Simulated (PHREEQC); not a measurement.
4.5 g of hydrous ferric oxide (600 m²/g; 0.2 weak and 0.005 strong sites per Fe, Dzombak-Morel constants, diffuse double layer) in 1 kg of water with 0.3 mol/kgw of an inert sodium salt and 9.9 mmol/kgw CuSO4, at 25 °C; the pH is set by adding NaOH or the inert anion's acid. O2 is buffered at 0.21 atm. CO2 from the air is kept out. Precipitation was switched off in this run.

Base run: PHREEQC, ion-association model, wateq4f.dat. Each further column changes one thing. The table gives S sorbed (%).

```csv
pH,base,no electrostatic term (-no_edl),background salt from 0.3 to 0.03 mol/kgw,oxide from 4.5 to 22 g/kgw,0.001 mol/kgw CdCl2 added
4,35.9,0.5,45.3,97.5,35.8
5,30.0,0.2,40.5,95.5,29.9
6,18.6,0.0,28.9,83.3,18.5
7,14.4,0.0,25.7,49.1,14.3
8,13.3,0.0,24.5,12.3,13.2
9,3.8,0.0,9.6,0.6,4.0
10,0.1,0.0,0.3,0.0,0.1
```

In at least one series the solution becomes supersaturated in solids that the run did not let form, among them Cu(OH)2, Brochantite, Antlerite. The database's constant for dissolved Cu(OH)2 is higher than later reviews accept.
